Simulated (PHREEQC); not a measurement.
PHREEQC input (ion-association model, phreeqc.dat):

```
SOLUTION 1
  temp 25
  units mmol/kgw
  pH 7 charge
  C(4) 1.3
  K 1.3
  F 0.11
  Na 0.11
END
```

Output (species under 1e-08 mol/kgw left out):

```
Initial solution 1.

-----------------------------Solution composition------------------------------

	Elements           Molality       Moles

	C(4)              1.300e-03   1.300e-03
	F                 1.100e-04   1.100e-04
	K                 1.300e-03   1.300e-03
	Na                1.100e-04   1.100e-04

----------------------------Description of solution----------------------------

                                       pH  =   8.272      Charge balance
                                       pe  =   4.000
    Specific Conductance (µS/cm,  25°C)  = 161
                        Density (g/cm³)  =   0.99713
                               Volume (L)  =   1.00301
                        Activity of water  =   1.000
                 Ionic strength (mol/kgw)  =   1.423e-03
                       Mass of water (kg)  =   1.000e+00
                 Total alkalinity (eq/kg)  =   1.300e-03
                       Total CO2 (mol/kg)  =   1.300e-03
                       Temperature (°C)  =  25.00
                  Electrical balance (eq)  =   2.785e-17
 Percent error, 100*(Cat-|An|)/(Cat+|An|)  =   0.00
                               Iterations  =   6
                                  Total H  = 1.110137e+02
                                  Total O  = 5.551010e+01

----------------------------Distribution of species----------------------------

                                               Log       Log       Log    mole V
   Species          Molality    Activity  Molality  Activity     Gamma  cm³/mol

   OH-             1.978e-06   1.895e-06    -5.704    -5.722    -0.018     -4.10
   H2O             5.551e+01   1.000e+00     1.744    -0.000     0.000     18.07
C(4)          1.300e-03
   HCO3-           1.273e-03   1.221e-03    -2.895    -2.913    -0.018     24.69
   CO2             1.465e-05   1.466e-05    -4.834    -4.834     0.000     34.43
   CO3-2           1.266e-05   1.072e-05    -4.898    -4.970    -0.072     -5.25
   NaHCO3          7.233e-08   7.235e-08    -7.141    -7.141     0.000      1.80
   NaCO3-          2.195e-08   2.104e-08    -7.659    -7.677    -0.018     -1.02
F             1.100e-04
   F-              1.100e-04   1.054e-04    -3.959    -3.977    -0.018     -1.31
K             1.300e-03
   K+              1.300e-03   1.246e-03    -2.886    -2.904    -0.018      9.01
Na            1.100e-04
   Na+             1.099e-04   1.054e-04    -3.959    -3.977    -0.018     -1.47
   NaHCO3          7.233e-08   7.235e-08    -7.141    -7.141     0.000      1.80
   NaCO3-          2.195e-08   2.104e-08    -7.659    -7.677    -0.018     -1.02

------------------------------Saturation indices-------------------------------

  Phase               SI** log IAP   log K(298 K,   1 atm)

  CO2(g)           -3.37     -4.83   -1.47  CO2
  H2(g)           -24.59    -27.69   -3.10  H2
  H2O(g)           -1.50     -0.00    1.50  H2O
  O2(g)           -34.10    -36.99   -2.89  O2

**For a gas, SI = log10(fugacity). Fugacity = pressure * phi / 1 atm.
  For ideal gases, phi = 1.
```

This is a speciation only: nothing precipitates in the calculation. Complexes and solids missing from the database can't appear. Rows of some solids may be left out of the saturation table. The pe isn't typed and stays at its default of 4, so the indices of metals, sulfur and redox gases mean little.
